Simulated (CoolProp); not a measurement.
A single-stage vapour-compression cycle with the fluid: evaporating at 323.15 K (dew point), condensing at 360.15 K (bubble point), superheat 5 K, subcooling 8 K, compressor efficiency 0.75, no pressure losses. The same conditions are run with several fluids, on thermodynamics alone (safety and materials aside).

The numbers come from the reference Helmholtz-energy equation of state of each fluid (trans-2-butene: Lemmon 2005; cyclopentane: Gedanitz 2015; cis-2-butene: Lemmon 2005; ammonia: Gao 2020; diethyl ether: Thol 2014; R11: Jacobsen 1992) in CoolProp.

Q: Rank trans-2-butene, cyclopentane, cis-2-butene, ammonia, diethyl ether, R11 by cooling COP, highest first.

A: cyclopentane (6.10), R11 (6.02), diethyl ether (5.89), cis-2-butene (5.82), trans-2-butene (5.75), ammonia (5.50)

| fluid | pressure ratio | discharge temperature (K) | refrigerating effect (kJ/kg) | volumetric capacity (kJ/m³) |
|---|---|---|---|---|
| trans-2-butene | 2.40 | 367.2 | 288 | 3220 |
| cyclopentane | 2.91 | 370.3 | 337 | 931 |
| cis-2-butene | 2.43 | 369.6 | 301 | 3080 |
| ammonia | 2.36 | 411.4 | 916 | 14000 |
| diethyl ether | 2.81 | 361.1 | 281 | 1390 |
| R11 | 2.61 | 374.5 | 147 | 1870 |
